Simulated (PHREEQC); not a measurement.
Consider water at 25 °C with 0.0042 mol CaCl2, 0.00018 mol Na2SO4 and 0.0011 mol H4SiO4 per kg of water. Closed to the air; pH follows from the charge balance.

Model: ion-association model, wateq4f.dat, run in PHREEQC.

Give the saturation index SI = log(IAP/K) of SiO2(a) (SiO2), Chalcedony (SiO2), Quartz (SiO2), before anything precipitates. Which could form?

SiO2(a) -0.25; Chalcedony +0.59; Quartz +1.02. Supersaturated: Chalcedony, Quartz. (pH 6.38.)
